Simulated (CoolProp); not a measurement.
The fluid at 502.72 K and 8.44 MPa is throttled through a valve to 3.16 MPa with no heat exchange. The same conditions are run with several fluids, on thermodynamics alone (safety and materials aside).

The numbers come from the reference Helmholtz-energy equation of state of each fluid (oxygen: Schmidt 1985; 1-butene: Lemmon 2005; isobutene: Lemmon 2005; ethane: Bücker 2006; propane: Lemmon 2009) in CoolProp.

Task: Rank oxygen, 1-butene, isobutene, ethane, propane by temperature change (K), highest first.

Result: oxygen (-3.4), ethane (-14.3), propane (-22.7), isobutene (-36.5), 1-butene (-37.8)

| fluid | final density (kg/m³) |
|---|---|
| oxygen | 24.2 |
| 1-butene | 59.0 |
| isobutene | 58.4 |
| ethane | 24.4 |
| propane | 39.2 |

Above 300 K oxygen's equation is extrapolated.
